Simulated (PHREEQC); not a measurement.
PHREEQC input (ion-association model, phreeqc.dat):

```
SOLUTION 1
  temp 25
  units mol/kgw
  pH 7 charge
  F 0.0484
  Si 0.0034
  N(-3) 0.0068
  B 0.17
END
```

Output (species under 1e-12 mol/kgw left out):

```
Initial solution 1.

-----------------------------Solution composition------------------------------

	Elements           Molality       Moles

	B                 1.700e-01   1.700e-01
	F                 4.840e-02   4.840e-02
	N(-3)             6.800e-03   6.800e-03
	Si                3.400e-03   3.400e-03

----------------------------Description of solution----------------------------

                                       pH  =   2.229      Charge balance
                                       pe  =   4.000
    Specific Conductance (µS/cm,  25°C)  = 2582
                        Density (g/cm³)  =   1.00184
                               Volume (L)  =   1.00947
                        Activity of water  =   0.997
                 Ionic strength (mol/kgw)  =   1.372e-02
                       Mass of water (kg)  =   1.000e+00
                 Total alkalinity (eq/kg)  =  -4.160e-02
                       Temperature (°C)  =  25.00
                  Electrical balance (eq)  =  -3.466e-11
 Percent error, 100*(Cat-|An|)/(Cat+|An|)  =  -0.00
                               Iterations  =   9
                                  Total H  = 1.115380e+02
                                  Total O  = 5.599641e+01

----------------------------Distribution of species----------------------------

                                               Log       Log       Log    mole V
   Species          Molality    Activity  Molality  Activity     Gamma  cm³/mol

   H+              6.531e-03   5.897e-03    -2.185    -2.229    -0.044      0.00
   OH-             1.931e-12   1.711e-12   -11.714   -11.767    -0.053     -4.01
   H2O             5.551e+01   9.968e-01     1.744    -0.001     0.000     18.07
B             1.700e-01
   H3BO3           1.577e-01   1.582e-01    -0.802    -0.801     0.001     39.23
   BF4-            8.790e-03   7.809e-03    -2.056    -2.107    -0.051     (0)
   BF3OH-          1.939e-03   1.723e-03    -2.712    -2.764    -0.051     (0)
   BF2(OH)2-       1.589e-03   1.412e-03    -2.799    -2.850    -0.051     (0)
   BF(OH)3-        1.333e-05   1.184e-05    -4.875    -4.927    -0.051     (0)
   H2BO3-          1.737e-08   1.543e-08    -7.760    -7.812    -0.051     (0)
F             4.840e-02
   BF4-            8.790e-03   7.809e-03    -2.056    -2.107    -0.051     (0)
   BF3OH-          1.939e-03   1.723e-03    -2.712    -2.764    -0.051     (0)
   HF              1.658e-03   1.663e-03    -2.780    -2.779     0.001     12.50
   BF2(OH)2-       1.589e-03   1.412e-03    -2.799    -2.850    -0.051     (0)
   SiF6-2          3.928e-04   2.476e-04    -3.406    -3.606    -0.200     42.89
   F-              2.123e-04   1.881e-04    -3.673    -3.726    -0.053     -1.23
   BF(OH)3-        1.333e-05   1.184e-05    -4.875    -4.927    -0.051     (0)
   HF2-            1.351e-06   1.200e-06    -5.869    -5.921    -0.051     22.14
N(-3)         6.800e-03
   NH4+            6.800e-03   5.998e-03    -2.167    -2.222    -0.055     18.03
   NH3             5.778e-10   5.796e-10    -9.238    -9.237     0.001     24.42
Si            3.400e-03
   H4SiO4          3.007e-03   3.017e-03    -2.522    -2.520     0.001     52.08
   SiF6-2          3.928e-04   2.476e-04    -3.406    -3.606    -0.200     42.89
   H3SiO4-         8.498e-11   7.543e-11   -10.071   -10.122    -0.052     28.05

------------------------------Saturation indices-------------------------------

  Phase               SI** log IAP   log K(298 K,   1 atm)

  Chalcedony        1.03     -2.52   -3.55  SiO2
  H2(g)           -12.51    -15.61   -3.10  H2
  H2O(g)           -1.50     -0.00    1.50  H2O
  NH3(g)          -11.03     -9.24    1.80  NH3
  O2(g)           -58.27    -61.17   -2.89  O2
  Quartz            1.46     -2.52   -3.98  SiO2
  SiO2(a)           0.19     -2.52   -2.71  SiO2

**For a gas, SI = log10(fugacity). Fugacity = pressure * phi / 1 atm.
  For ideal gases, phi = 1.
```

This is a speciation only: nothing precipitates in the calculation. The solution is supersaturated, for example in SiO2(a), Quartz (slow to form), so a real one may precipitate; this is no full list. SiF6-2 is the database's only silicon fluoride. Real BF4- forms and hydrolyses slowly; the run takes it at equilibrium. Rows of some solids may be left out of the saturation table. The pe isn't typed and stays at its default of 4, so the indices of metals, sulfur and redox gases mean little. The printed conductance leaves out ions that have no diffusion coefficient in the database.
